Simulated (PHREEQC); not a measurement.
PHREEQC input (ion-association model, phreeqc.dat):

```
SOLUTION 1
  temp 25
  units mol/kgw
  pH 7 charge
  F 0.686
  S(-2) 8.1e-05
  Na 8.1e-05
  Si 0.11
END
```

Output (species under 1e-12 mol/kgw left out):

```
Initial solution 1.

-----------------------------Solution composition------------------------------

	Elements           Molality       Moles

	F                 6.860e-01   6.860e-01
	Na                8.100e-05   8.100e-05
	S(-2)             8.100e-05   8.100e-05
	Si                1.100e-01   1.100e-01

----------------------------Description of solution----------------------------

                                       pH  =   0.766      Charge balance
                                       pe  =   4.000
    Specific Conductance (µS/cm,  25°C)  = 57644
                        Density (g/cm³)  =   1.00811
                               Volume (L)  =   1.00820
                        Activity of water  =   0.994
                 Ionic strength (mol/kgw)  =   3.301e-01
                       Mass of water (kg)  =   1.000e+00
                 Total alkalinity (eq/kg)  =  -6.859e-01
                       Temperature (°C)  =  25.00
                  Electrical balance (eq)  =  -7.396e-11
 Percent error, 100*(Cat-|An|)/(Cat+|An|)  =  -0.00
                               Iterations  =  12
                                  Total H  = 1.112586e+02
                                  Total O  = 5.550626e+01

----------------------------Distribution of species----------------------------

                                               Log       Log       Log    mole V
   Species          Molality    Activity  Molality  Activity     Gamma  cm³/mol

   H+              2.201e-01   1.714e-01    -0.657    -0.766    -0.109      0.00
   H2O             5.551e+01   9.939e-01     1.744    -0.003     0.000     18.07
F             6.860e-01
   SiF6-2          1.100e-01   2.743e-02    -0.959    -1.562    -0.603     44.62
   HF              2.587e-02   2.792e-02    -1.587    -1.554     0.033     12.50
   F-              1.631e-04   1.086e-04    -3.788    -3.964    -0.176     -0.80
   HF2-            1.590e-05   1.164e-05    -4.799    -4.934    -0.136     22.57
   NaF             3.411e-09   3.680e-09    -8.467    -8.434     0.033      7.26
Na            8.100e-05
   Na+             8.100e-05   5.888e-05    -4.092    -4.230    -0.138     -0.78
   NaF             3.411e-09   3.680e-09    -8.467    -8.434     0.033      7.26
S(-2)         8.100e-05
   H2S             8.100e-05   8.740e-05    -4.092    -4.059     0.033     37.16
   HS-             8.756e-11   5.832e-11   -10.058   -10.234    -0.176     21.12
Si            1.100e-01
   SiF6-2          1.100e-01   2.743e-02    -0.959    -1.562    -0.603     44.62
   H4SiO4          1.157e-05   1.249e-05    -4.937    -4.904     0.033     52.08

------------------------------Saturation indices-------------------------------

  Phase               SI** log IAP   log K(298 K,   1 atm)

  Chalcedony       -1.35     -4.90   -3.55  SiO2
  H2(g)            -9.58    -12.68   -3.10  H2
  H2O(g)           -1.51     -0.00    1.50  H2O
  H2S(g)           -3.01    -11.00   -7.99  H2S
  O2(g)           -64.13    -67.02   -2.89  O2
  Quartz           -0.92     -4.90   -3.98  SiO2
  SiO2(a)          -2.19     -4.90   -2.71  SiO2
  Sulfur            0.59      5.47    4.88  S

**For a gas, SI = log10(fugacity). Fugacity = pressure * phi / 1 atm.
  For ideal gases, phi = 1.
```

This is a speciation only: nothing precipitates in the calculation. SiF6-2 is the database's only silicon fluoride. Rows of some solids may be left out of the saturation table. The pe isn't typed and stays at its default of 4, so the indices of metals, sulfur and redox gases mean little. The printed conductance leaves out ions that have no diffusion coefficient in the database.
